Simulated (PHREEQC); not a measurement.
Consider water at 50 °C with 1.5 mmol/kgw HNO3, 15 mmol/kgw K2SO4, 1 mmol/kgw CO2 and 4.7 mmol/kgw Sr(NO3)2. Closed to the air; pH follows from the charge balance.

The numbers come from PHREEQC with the ion-association model, phreeqc.dat.

Precipitation was switched off in this run.

Order these S species by the share of S that they hold, largest first: SO4-2, SrSO4, HSO4-, KSO4-.

SO4-2 (74 %), SrSO4 (11 %), KSO4- (9.7 %), HSO4- (4.8 %)

The pH is 3.18 and the ionic strength 0.0493 mol/kgw. The solution is supersaturated, for example in Celestite, so a real one may precipitate; this is no full list. Constants without temperature data keep their 25 °C values here.
